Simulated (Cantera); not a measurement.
An isothermal, constant-pressure homogeneous reactor starts with C2H4 : O2 : N2 = 0.03 : 0.006 : 1 (molar parts), at 1375 K and 0.987 atm. Integrator tolerance rtol = 1e-08.

Cantera simulation using GRI-Mech 3.0 (53 species, 325 reactions); the numbers are that mechanism's predictions, not measurements. GRI-Mech 3.0 was tuned for natural gas; its chemistry of ethylene as a main component is partial and can be far from experiment. GRI-Mech 3.0 stops at C3 and has no aromatics, soot or wall deposition, so with more carbon than oxygen in the feed, carbon stays in small species such as C2H2 where larger ones or solid carbon would form.

Q: What does this change do: O2 0.006 to 0.00083 parts?

A: 
| quantity | before | after |
|---|---|---|
| x(C2H4) at 5.00 s | 0.000624 (gas-phase equilibrium 0.000194) | 0.000763 (gas-phase equilibrium 0.000232) |
| x(O2) at 5.00 s | <1e-12 (gas-phase equilibrium <1e-12) | <1e-12 (gas-phase equilibrium <1e-12) |
| x(C2H) at 5.00 s | 3.81e-10 (gas-phase equilibrium 8.93e-11) | 5.18e-10 (gas-phase equilibrium 1.34e-10) |
| x(H2) at 5.00 s | 0.0260 (gas-phase equilibrium 0.0312) | 0.0263 (gas-phase equilibrium 0.0267) |
| x(H2O2) at 5.00 s | <1e-12 (gas-phase equilibrium <1e-12) | <1e-12 (gas-phase equilibrium <1e-12) |
| x(CO2) at 5.00 s | 0.000235 (gas-phase equilibrium 8.65e-10) | 1.03e-5 (gas-phase equilibrium 1.32e-11) |
| x(OH) at 5.00 s | 7.99e-10 (gas-phase equilibrium <1e-12) | 8.27e-11 (gas-phase equilibrium <1e-12) |

Q: What does this change do: pressure from 0.987 atm to 9.87 atm?

A: 
```
quantity                                              before                                      after
-----------------  -----------------------------------------  -----------------------------------------
x(C2H4) at 5.00 s  0.000624 (gas-phase equilibrium 0.000194)   0.00291 (gas-phase equilibrium 0.000992)
x(O2) at 5.00 s        <1e-12 (gas-phase equilibrium <1e-12)      <1e-12 (gas-phase equilibrium <1e-12)
x(C2H) at 5.00 s   3.81e-10 (gas-phase equilibrium 8.93e-11)  1.23e-10 (gas-phase equilibrium 2.50e-11)
x(H2) at 5.00 s        0.0260 (gas-phase equilibrium 0.0312)      0.0159 (gas-phase equilibrium 0.0216)
x(H2O2) at 5.00 s      <1e-12 (gas-phase equilibrium <1e-12)      <1e-12 (gas-phase equilibrium <1e-12)
x(CO2) at 5.00 s   0.000235 (gas-phase equilibrium 8.65e-10)   0.000332 (gas-phase equilibrium 8.49e-9)
x(OH) at 5.00 s      7.99e-10 (gas-phase equilibrium <1e-12)    2.73e-10 (gas-phase equilibrium <1e-12)
```
